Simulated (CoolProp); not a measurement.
The fluid at 328.98 K and 3.43 MPa is compressed adiabatically to 16 MPa with isentropic efficiency 0.7. The same conditions are run with several fluids, on thermodynamics alone (safety and materials aside).

Computed with CoolProp (reference Helmholtz-energy equation of state of each fluid (nitrous oxide: Lemmon 2006; CHF3 (R23): Penoncello 2003; sulfur hexafluoride: Guder 2009)).

| fluid | work (kJ/kg) | final temperature (K) | final density (kg/m³) |
|---|---|---|---|
| nitrous oxide | 137 | 496.9 | 192 |
| CHF3 (R23) | 76.4 | 451.6 | 362 |
| sulfur hexafluoride | 26.4 | 402.4 | 993 |
